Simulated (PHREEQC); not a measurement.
Consider water at 80 °C with 0.011 mol/kgw H3PO4, 0.084 mol/kgw HCl and 6.8e-05 mol/kgw H4SiO4. It is in equilibrium with CO2 at log p = -2 (atm). Otherwise closed; pH follows from the charge balance.

Computed with PHREEQC (ion-association model, wateq4f.dat).

No solid was allowed to form.

Estimate the pH.

pH 1.16.

In which forms is P present?

H3PO4 93 %, H2PO4- 6.9 % of the P.

Complexes and solids missing from the database can't appear. H3PO4, which wateq4f.dat lacks, is added to it with the constant of phreeqc.dat. Away from 25 °C the constants follow the database's enthalpies or fits; those with neither stay at their 25 °C values.
